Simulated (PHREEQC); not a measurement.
1.1 g of hydrous ferric oxide (600 m²/g; 0.2 weak and 0.005 strong sites per Fe, Dzombak-Morel constants, diffuse double layer) in 1 kg of water with 0.3 mol/kgw of an inert sodium salt and 5.4e-05 mol PbCl2 and 0.005 mol BaCl2, at 25 °C; the pH is set by adding NaOH or the inert anion's acid. Oxygen is held at 0.21 atm. The system is closed to CO2. No solid was allowed to form.

Base run: PHREEQC, ion-association model, wateq4f.dat. Each further column changes one thing. The table gives Ba sorbed (%).

| pH | base | no electrostatic term (-no_edl) | background salt from 0.3 to 0.03 mol/kgw | oxide from 1.1 to 5.5 g/kgw | 0.00071 mol/kgw Na2SO4 added |
|---|---|---|---|---|---|
| 3 | 0.0 | 0.0 | 0.0 | 0.0 | 0.0 |
| 3.5 | 0.0 | 0.1 | 0.0 | 0.0 | 0.0 |
| 4.5 | 0.0 | 0.1 | 0.0 | 0.0 | 0.0 |
| 5 | 0.0 | 0.1 | 0.0 | 0.1 | 0.0 |
| 5.5 | 0.0 | 0.2 | 0.0 | 0.4 | 0.0 |
| 6.5 | 0.1 | 0.4 | 0.1 | 2.9 | 0.1 |
| 7 | 0.2 | 0.5 | 0.2 | 4.4 | 0.2 |
| 7.5 | 0.4 | 0.7 | 0.4 | 5.1 | 0.4 |
| 8.5 | 2.1 | 1.5 | 3.2 | 11.7 | 2.1 |
| 9 | 6.2 | 2.3 | 9.0 | 28.6 | 6.1 |

The oxide is taken as insoluble; below pH 4 it would dissolve. In at least one series the solution becomes supersaturated in solids that the run did not let form, among them Barite.
